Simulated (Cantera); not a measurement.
Predominance diagram of Ca at 1125 K against the partial pressures of O2 and Cl2 (log10, bar). Source: NASA polynomial tables (part measured, part estimated), evaluated in Cantera. Candidates: Ca(l), CaCl2(l), CaO(s). Only these pure phases compete in this equilibrium. Not in the tables: oxide halides.

```
log p(Cl2) \ log p(O2)
        columns: -20, -18.7, -17.3, -16, -14.7, -13.3, -12, -10.7, -9.3, -8, -6.7, -5.3, -4, -2.7, -1.3, 0
      0  A A A A A A A A A A A A A A A A
     -3  A A A A A A A A A A A A A A A A
     -6  A A A A A A A A A A A A A A B B
     -9  A A A A A A A A A A B B B B B B
    -12  A A A A A B B B B B B B B B B B
    -15  A B B B B B B B B B B B B B B B
    -18  B B B B B B B B B B B B B B B B
    -21  B B B B B B B B B B B B B B B B
    -24  B B B B B B B B B B B B B B B B
    -27  B B B B B B B B B B B B B B B B
    -30  B B B B B B B B B B B B B B B B
    -33  B B B B B B B B B B B B B B B B
    -36  B B B B B B B B B B B B B B B B
    -39  B B B B B B B B B B B B B B B B
```

A: CaCl2(l); B: CaO(s).
